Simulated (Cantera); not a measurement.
Input: 1 mol Si, 19 mol CO, a varied amount of H2, equilibrated at 0.0370 bar.

Method: chemical equilibrium by Gibbs-energy minimisation in Cantera with the NASA 1993 tables (ideal gas, pure condensed phases). Candidate condensed phases: C, C6H6, C7H8, C8H18, H2O, Si, SiC, SiO2; 123 gas species. Mutual solubility and eutectic melting of coexisting phases are not modelled. The tables hold silica as quartz up to 1696 K and as liquid above; real silica turns to tridymite and cristobalite and melts near 1996 K. The numbers say what is thermodynamically allowed, not how fast it happens.

Problem. What condenses at these points (T in K, n(H2) in mol): (1425, 86); (1825, 24); (625, 110); (1325, 86); (925, 46); (1425, 110); (625, 24); (1625, 37)?

Solution. 
| T (K) | n(H2) in mol | condensed phases | Si condensed (%) |
|---|---|---|---|
| 1425 | 86 | C + SiC + SiO2 | 97.5 |
| 1825 | 24 | SiC | 49.9 |
| 625 | 110 | SiO2 | 100.0 |
| 1325 | 86 | C + SiO2 | 100.0 |
| 925 | 46 | C + SiO2 | 100.0 |
| 1425 | 110 | SiC + SiO2 | 96.7 |
| 625 | 24 | C + SiO2 | 100.0 |
| 1625 | 37 | SiC | 50.0 |
